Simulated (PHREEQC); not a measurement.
**Metal-bearing waste water**

Solution (25 °C): 0.014 mol FeCl3, 0.0001 mol H3AsO4, 5.3e-05 mol NaHCO3 and 0.022 mol NaCl per kg of water. Closed to the air; pH follows from the charge balance.

Model: ion-association model, wateq4f.dat, run in PHREEQC.

This is a speciation only: nothing precipitates in the calculation.

Problem. Estimate the pH.

Solution. pH 2.28.

Problem. In which forms is Fe present?

Solution. Fe+3 33 %, FeCl+2 22 %, Fe2(OH)2+4 20 %, FeOH+2 19 %, Fe3(OH)4+5 3.5 %, FeCl2+ 2.3 % of the Fe.

The solution is supersaturated, for example in Hematite (slow to form), Goethite (slow to form), so a real one may precipitate; this is no full list. Complexes and solids missing from the database can't appear. The database's scorodite may be far more soluble than the real mineral, and it has no iron arsenate complexes; the constant wasn't checked at its source.
